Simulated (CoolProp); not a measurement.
A simple Rankine cycle with R1234yf: condensing at 317.15 K, boiler at 2.57 MPa, turbine inlet 356.1 K, turbine efficiency 0.8, pump efficiency 0.6, no recuperator. Each further row changes one setting.

Computed with CoolProp (reference Helmholtz-energy equation of state, Lemmon 2022).

```tsv
case	thermal efficiency (%)	net work (kJ/kg)	heat in (kJ/kg)	turbine exit temperature (K)	volume ratio over the turbine
as stated	6.0	8.39	140	319.9	2.81
turbine inlet 376.1 K	6.3	10.9	172	346.1	2.54
condensing temperature 309.15 K	7.3	11.0	152	313.3	3.53
boiler pressure 1.8 MPa	3.9	6.34	161	339.9	1.69
turbine efficiency 0.7	5.0	7.05	140	321.1	2.84
```
